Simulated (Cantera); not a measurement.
Feed: 1 mol CH₃F, 0.014 mol F₂, held at 2400 K and 0.0150 bar.

These are equilibrium values from Cantera (NASA tables, ideal gas, pure condensed phases), not measurements of a reactor. Rates play no part.

```json
[
 {"species": "HF", "before": "0.489", "after": "0.618"},
 {"species": "F", "before": "0.000155", "after": "0.209"},
 {"species": "CF₂", "before": "8.52e-8", "after": "0.154"},
 {"species": "H₂", "before": "0.424", "after": "3.75e-7"},
 {"species": "CF₄", "before": "<1e-9", "after": "0.0118"},
 {"species": "H", "before": "0.0845", "after": "7.96e-5"},
 {"species": "CF₃", "before": "<1e-9", "after": "0.00280"},
 {"species": "C₂H₂ (acetylene)", "before": "0.00295", "after": "2.62e-9"},
 {"species": "C₂F₂", "before": "<1e-9", "after": "1.03e-5"},
 {"species": "CF", "before": "3.68e-6", "after": "0.00494"},
 {"species": "C₂H", "before": "3.39e-5", "after": "3.19e-8"},
 {"species": "C(graphite), mol", "before": "0.987", "after": "0.158"}
]
```
Gas species are given as mole fractions.

Problem. Which change was made?
(A) pressure from 0.0150 bar to 1.00 bar
(B) F₂ from 0.014 to 0.53 mol
(C) temperature from 2400 K to 2925 K
(D) F₂ from 0.014 to 2.4 mol

Solution. D, F₂ from 0.014 to 2.4 mol. Gases not in the tables: C₂F₆ and larger saturated fluorocarbons
